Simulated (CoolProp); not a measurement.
The fluid at 261.95 K and 0.219 MPa (gas) is heated at constant pressure to 353.7 K. The same conditions are run with several fluids, on thermodynamics alone (safety and materials aside).

The numbers come from the reference Helmholtz-energy equation of state of each fluid (sulfur hexafluoride: Guder 2009; R1132(E): Akasaka 2024; CHF3 (R23): Penoncello 2003; carbonyl sulfide: Lemmon 2006; R1123: Akasaka 2020) in CoolProp.

**Question.** Rank sulfur hexafluoride, R1132(E), CHF3 (R23), carbonyl sulfide, R1123 by heat (kJ/kg), highest first.

**Answer.** R1132(E) (90.2), R1123 (80.4), CHF3 (R23) (69.7), carbonyl sulfide (66.1), sulfur hexafluoride (63.0)

```csv
fluid,final density (kg/m³)
sulfur hexafluoride,11.0
R1132(E),4.84
CHF3 (R23),5.26
carbonyl sulfide,4.54
R1123,6.19
```
